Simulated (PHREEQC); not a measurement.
Part of a PHREEQC output (ion-association model, phreeqc.dat) (species under 1e-09 mol/kgw left out):

```
Initial solution 1.

-----------------------------Solution composition------------------------------

	Elements           Molality       Moles

	Cl                3.000e-01   3.000e-01
	Mg                1.500e-01   1.500e-01
	Na                2.600e-01   2.600e-01
	S(6)              1.300e-01   1.300e-01

----------------------------Description of solution----------------------------

                                       pH  =   6.718      Charge balance
                                       pe  =   4.000
    Specific Conductance (µS/cm,  20°C)  = 30307
                        Density (g/cm³)  =   1.02572
                               Volume (L)  =   1.00685
                        Activity of water  =   0.987
                 Ionic strength (mol/kgw)  =   5.849e-01
                       Mass of water (kg)  =   1.000e+00
                 Total alkalinity (eq/kg)  =  -1.461e-17
                       Temperature (°C)  =  20.00
                  Electrical balance (eq)  =   4.974e-14
 Percent error, 100*(Cat-|An|)/(Cat+|An|)  =   0.00
                               Iterations  =   9
                                  Total H  = 1.110124e+02
                                  Total O  = 5.602622e+01

----------------------------Distribution of species----------------------------

                                               Log       Log       Log    mole V
   Species          Molality    Activity  Molality  Activity     Gamma  cm³/mol

   H+              2.514e-07   1.912e-07    -6.600    -6.718    -0.119      0.00
   OH-             5.678e-08   3.533e-08    -7.246    -7.452    -0.206     -3.03
   H2O             5.551e+01   9.869e-01     1.744    -0.006     0.000     18.05
Cl            3.000e-01
   Cl-             3.000e-01   1.925e-01    -0.523    -0.715    -0.193     18.56
Mg            1.500e-01
   Mg+2            9.343e-02   2.735e-02    -1.030    -1.563    -0.534    -20.35
   MgSO4           5.657e-02   6.472e-02    -1.247    -1.189     0.058      5.63
   MgOH+           4.543e-07   3.238e-07    -6.343    -6.490    -0.147     (0)
Na            2.600e-01
   Na+             2.456e-01   1.766e-01    -0.610    -0.753    -0.143     -0.81
   NaSO4-          1.440e-02   9.862e-03    -1.842    -2.006    -0.164     20.66
S(6)          1.300e-01
   SO4-2           5.903e-02   1.151e-02    -1.229    -1.939    -0.710     16.44
   MgSO4           5.657e-02   6.472e-02    -1.247    -1.189     0.058      5.63
   NaSO4-          1.440e-02   9.862e-03    -1.842    -2.006    -0.164     20.66
   HSO4-           2.597e-07   1.923e-07    -6.586    -6.716    -0.130     40.53

------------------------------Saturation indices-------------------------------

  Phase               SI** log IAP   log K(293 K,   1 atm)

  H2(g)           -21.48    -24.56   -3.09  H2
  H2O(g)           -1.64     -0.01    1.63  H2O
  Halite           -3.03     -1.47    1.57  NaCl
  O2(g)           -42.05    -44.90   -2.85  O2

**For a gas, SI = log10(fugacity). Fugacity = pressure * phi / 1 atm.
  For ideal gases, phi = 1.
```

Task: What share of the S does its main species hold, and what mean charge does dissolved S carry?

Result: SO4-2 holds 45 % of the S; over all its species the charge per S is -1.02.

No solid was allowed to form. Rows of some solids may be left out of the saturation table. The pe isn't typed and stays at its default of 4, so the indices of metals, sulfur and redox gases mean little.
